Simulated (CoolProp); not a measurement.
The fluid at 303.78 K and 0.207 MPa is throttled through a valve to 0.0669 MPa with no heat exchange. The same conditions are run with several fluids, on thermodynamics alone (safety and materials aside).

Computed with CoolProp (reference Helmholtz-energy equation of state of each fluid (R1234ze(E): Thol 2016; propylene: Lemmon 2013; nitrogen: Span 2000; CH2F2 (R32): Tillner-Roth 1997; isobutane: Bücker 2006)).

Rank R1234ze(E), propylene, nitrogen, CH2F2 (R32), isobutane by temperature change (K), highest first.

nitrogen (-0.3), propylene (-2.3), R1234ze(E) (-2.7), isobutane (-3.0), CH2F2 (R32) (-3.4)

| fluid | final density (kg/m³) |
|---|---|
| R1234ze(E) | 3.09 |
| propylene | 1.13 |
| nitrogen | 0.743 |
| CH2F2 (R32) | 1.40 |
| isobutane | 1.58 |
